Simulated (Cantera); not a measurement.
A perfectly stirred reactor is fed with C2H6 : O2 : N2 = 0.005 : 0.039 : 1 (molar parts), at 0.977 atm; it is held at 1275 K, and followed from long to short residence time.

Model: GRI-Mech 3.0 (53 species, 325 reactions), integrated in Cantera. The temperature is held fixed by assumption; the heat of reaction is taken as removed at once.

What does this change do: temperature 1275 to 1148 K?


```tsv
quantity	before	after
x(C2H6) at τ = 2.00 s	6.95e-7	2.36e-6
x(O2) at τ = 2.00 s	0.0206	0.0206
x(NO) at τ = 2.00 s	8.70e-7	1.09e-7
x(CH4) at τ = 2.00 s	1.98e-8	1.01e-7
x(H2) at τ = 2.00 s	3.22e-6	4.05e-6
x(C2H6) at τ = 39.0 ms	7.76e-6	3.23e-5
x(O2) at τ = 39.0 ms	0.0210	0.0219
x(NO) at τ = 39.0 ms	2.19e-7	1.58e-8
x(CH4) at τ = 39.0 ms	7.76e-7	7.68e-6
x(H2) at τ = 39.0 ms	5.39e-5	0.000127
```
